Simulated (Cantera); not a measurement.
Predominance diagram of Fe at 1600 K against the partial pressures of O2 and H2O (log10, bar). Cantera with NASA thermochemical tables; ideal gases at 1 bar, condensed phases pure. Candidates: Fe(γ), FeO(s), Fe2O3(s), Fe3O4(s). Only these pure phases compete in this equilibrium. FeO: taken at fixed stoichiometry.

```
log p(H2O) \ log p(O2)
        columns: -15, -14.2, -13.5, -12.7, -12, -11.2, -10.4, -9.7, -8.9, -8.1, -7.4, -6.6, -5.9, -5.1, -4.3, -3.6, -2.8, -2, -1.3, -0.5, 0.2, 1
      0  A A A A B B C C C C C D D D D D D D D E E E
   -0.8  A A B B B B C C C C C D D D D D D D D E E E
   -1.6  B B B B B B C C C C C D D D D D D D D E E E
   -2.5  B B B B B B C C C C C D D D D D D D D E E E
   -3.3  B B B B B B C C C C C D D D D D D D D E E E
   -4.1  B B B B B B C C C C C D D D D D D D D E E E
   -4.9  B B B B B B C C C C C D D D D D D D D E E E
   -5.7  B B B B B B C C C C C D D D D D D D D E E E
   -6.5  B B B B B B C C C C C D D D D D D D D E E E
   -7.4  B B B B B B C C C C C D D D D D D D D E E E
   -8.2  B B B B B B C C C C C D D D D D D D D E E E
     -9  B B B B B B C C C C C D D D D D D D D E E E
```

A: out of reach (another gas would pass 10 bar, or a non-metal would condense); B: Fe(γ); C: FeO(s); D: Fe3O4(s); E: Fe2O3(s).
